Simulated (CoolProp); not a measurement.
A single-stage vapour-compression cycle with the fluid: evaporating at 212.15 K (dew point), condensing at 253.15 K (bubble point), superheat 2 K, subcooling 2 K, compressor efficiency 0.75, no pressure losses. The same conditions are run with several fluids, on thermodynamics alone (safety and materials aside).

Model: reference Helmholtz-energy equation of state of each fluid (hydrogen sulfide: Lemmon 2006; propylene: Lemmon 2013; R125: Lemmon 2005; ethane: Bücker 2006; CHF3 (R23): Penoncello 2003; R1234ze(E): Thol 2016), in CoolProp.

```tsv
fluid	cooling COP	pressure ratio	discharge temperature (K)	refrigerating effect (kJ/kg)	volumetric capacity (kJ/m³)
hydrogen sulfide	3.23	5.59	(withheld)	471	901
propylene	3.36	(withheld)	297.6	369	471
R125	(withheld)	(withheld)	275.3	128	455
ethane	3.13	3.91	293.9	344	2300
CHF3 (R23)	3.09	4.68	(withheld)	169	2160
R1234ze(E)	3.36	9.27	280.6	171	115
```

**Question.** Complete the blanks.

**Answer.** 
- hydrogen sulfide, discharge temperature (K): 362.4
- propylene, pressure ratio: 5.79
- R125, cooling COP: 3.26
- R125, pressure ratio: 6.57
- CHF3 (R23), discharge temperature (K): 303.3
